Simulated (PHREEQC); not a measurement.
0.1 mol of Barite (BaSO4) is brought to equilibrium with 1 kg of water holding 0.1 mol/kgw NaCl, at 25 °C, the pH being set by adding NaOH or HCl. O2 is buffered at 0.21 atm. No CO2 enters from the air. Solids allowed: Barite, Mirabilite. Others were left out.

Computed with PHREEQC (ion-association model, wateq4f.dat).

| pH | dissolved Ba (mol/kgw) | dissolved S (mol/kgw) | HSO4- (mol/kgw) |
|---|---|---|---|
| 2 | 3.67e-5 | 3.67e-5 | 1.02e-5 |
| 2.83 | 3.12e-5 | 3.12e-5 | 1.71e-6 |
| 3.67 | 3.03e-5 | 3.03e-5 | 2.52e-7 |
| 4.5 | 3.02e-5 | 3.02e-5 | 3.74e-8 |
| 5.33 | 3.02e-5 | 3.02e-5 | 5.54e-9 |
| 6.17 | 3.01e-5 | 3.01e-5 | 8.01e-10 |
| 7 | 3.01e-5 | 3.01e-5 | 1.18e-10 |
| 7.83 | 3.01e-5 | 3.01e-5 | 1.75e-11 |
| 8.67 | 3.01e-5 | 3.01e-5 | 2.53e-12 |
| 9.5 | 3.02e-5 | 3.02e-5 | 3.75e-13 |
| 10.33 | 3.02e-5 | 3.02e-5 | 5.54e-14 |
| 11.17 | 3.04e-5 | 3.04e-5 | 0 |
| 12 | 3.19e-5 | 3.19e-5 | 0 |

Complexes and solids missing from the database can't appear.
